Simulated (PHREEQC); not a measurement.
PHREEQC input (ion-association model, wateq4f.dat):

```
SOLUTION 1
  temp 25
  units mmol/kgw
  pH 7 charge
  S(6) 6.9
  Ni 6.9
  C(4) 1.5
  Na 6.7
  Cl 5.2
END
```

Output:

```
Initial solution 1.

-----------------------------Solution composition------------------------------

	Elements           Molality       Moles

	C(4)              1.500e-03   1.500e-03
	Cl                5.200e-03   5.200e-03
	Na                6.700e-03   6.700e-03
	Ni                6.900e-03   6.900e-03
	S(6)              6.900e-03   6.900e-03

----------------------------Description of solution----------------------------

                                       pH  =   6.200      Charge balance
                                       pe  =   4.000
                        Activity of water  =   1.000
                 Ionic strength (mol/kgw)  =   2.649e-02
                       Mass of water (kg)  =   1.000e+00
                 Total alkalinity (eq/kg)  =   1.500e-03
                       Total CO2 (mol/kg)  =   1.500e-03
                       Temperature (°C)  =  25.00
                  Electrical balance (eq)  =   1.735e-18
 Percent error, 100*(Cat-|An|)/(Cat+|An|)  =   0.00
                               Iterations  =  11
                                  Total H  = 1.110130e+02
                                  Total O  = 5.553784e+01

----------------------------Distribution of species----------------------------

                                               Log       Log       Log    mole V
   Species          Molality    Activity  Molality  Activity     Gamma  cm³/mol

   H+              7.176e-07   6.307e-07    -6.144    -6.200    -0.056      0.00
   OH-             1.864e-08   1.586e-08    -7.730    -7.800    -0.070     (0)
   H2O             5.551e+01   9.996e-01     1.744    -0.000     0.000     18.07
C(4)          1.500e-03
   NiCO3           4.809e-04   4.839e-04    -3.318    -3.315     0.003     (0)
   CO2             4.808e-04   4.838e-04    -3.318    -3.315     0.003     (0)
   HCO3-           3.955e-04   3.410e-04    -3.403    -3.467    -0.064     (0)
   NiHCO3+         1.415e-04   1.212e-04    -3.849    -3.917    -0.067     (0)
   NaHCO3          1.080e-06   1.087e-06    -5.967    -5.964     0.003     (0)
   CO3-2           4.589e-08   2.535e-08    -7.338    -7.596    -0.258     (0)
   Ni(CO3)2-2      3.964e-08   2.132e-08    -7.402    -7.671    -0.269     (0)
   NaCO3-          3.103e-09   2.675e-09    -8.508    -8.573    -0.064     (0)
Cl            5.200e-03
   Cl-             5.166e-03   4.402e-03    -2.287    -2.356    -0.070     (0)
   NiCl+           3.324e-05   2.847e-05    -4.478    -4.546    -0.067     (0)
   NiCl2           4.522e-07   4.549e-07    -6.345    -6.342     0.003     (0)
H(0)          5.599e-24
   H2              2.799e-24   2.816e-24   -23.553   -23.550     0.003     (0)
Na            6.700e-03
   Na+             6.603e-03   5.667e-03    -2.180    -2.247    -0.066     (0)
   NaSO4-          9.612e-05   8.287e-05    -4.017    -4.082    -0.064     (0)
   NaHCO3          1.080e-06   1.087e-06    -5.967    -5.964     0.003     (0)
   NaCO3-          3.103e-09   2.675e-09    -8.508    -8.573    -0.064     (0)
Ni            6.900e-03
   Ni+2            4.787e-03   2.575e-03    -2.320    -2.589    -0.269     (0)
   NiSO4           1.456e-03   1.465e-03    -2.837    -2.834     0.003     (0)
   NiCO3           4.809e-04   4.839e-04    -3.318    -3.315     0.003     (0)
   NiHCO3+         1.415e-04   1.212e-04    -3.849    -3.917    -0.067     (0)
   NiCl+           3.324e-05   2.847e-05    -4.478    -4.546    -0.067     (0)
   NiOH+           6.577e-07   5.632e-07    -6.182    -6.249    -0.067     (0)
   NiCl2           4.522e-07   4.549e-07    -6.345    -6.342     0.003     (0)
   Ni(SO4)2-2      4.267e-07   2.295e-07    -6.370    -6.639    -0.269     (0)
   Ni(CO3)2-2      3.964e-08   2.132e-08    -7.402    -7.671    -0.269     (0)
   Ni(OH)2         6.427e-10   6.466e-10    -9.192    -9.189     0.003     (0)
   Ni(OH)3-        1.197e-14   1.025e-14   -13.922   -13.989    -0.067     (0)
O(0)          0.000e+00
   O2              0.000e+00   0.000e+00   -45.282   -45.280     0.003     (0)
S(6)          6.900e-03
   SO4-2           5.347e-03   2.918e-03    -2.272    -2.535    -0.263     (0)
   NiSO4           1.456e-03   1.465e-03    -2.837    -2.834     0.003     (0)
   NaSO4-          9.612e-05   8.287e-05    -4.017    -4.082    -0.064     (0)
   Ni(SO4)2-2      4.267e-07   2.295e-07    -6.370    -6.639    -0.269     (0)
   HSO4-           2.087e-07   1.789e-07    -6.680    -6.747    -0.067     (0)

------------------------------Saturation indices-------------------------------

  Phase               SI** log IAP   log K(298 K,   1 atm)

  Bunsenite        -2.64      9.81   12.45  NiO
  CO2(g)           -1.85     -3.32   -1.47  CO2
  H2(g)           -20.40    -23.55   -3.15  H2
  H2O(g)           -1.51     -0.00    1.51  H2O
  Halite           -6.19     -4.60    1.58  NaCl
  Mirabilite       -5.92     -7.03   -1.11  Na2SO4:10H2O
  Morenosite       -2.77     -5.13   -2.36  NiSO4:7H2O
  Nahcolite        -5.17     -5.71   -0.55  NaHCO3
  Natron          -10.78    -12.09   -1.31  Na2CO3:10H2O
  Ni(OH)2          -0.99      9.81   10.80  Ni(OH)2
  Ni4(OH)6SO4      -7.69     24.31   32.00  Ni4(OH)6SO4
  O2(g)           -42.39    -45.28   -2.89  O2
  Retgersite       -3.09     -5.13   -2.04  NiSO4:6H2O
  Thenardite       -6.85     -7.03   -0.18  Na2SO4
  Thermonatrite   -12.21    -12.09    0.12  Na2CO3:H2O
  Trona           -17.01    -17.80   -0.80  NaHCO3:Na2CO3:2H2O

**For a gas, SI = log10(fugacity). Fugacity = pressure * phi / 1 atm.
  For ideal gases, phi = 1.
```

Precipitation was switched off in this run. Rows of some solids may be left out of the saturation table. The pe isn't typed and stays at its default of 4, so the indices of metals, sulfur and redox gases mean little.
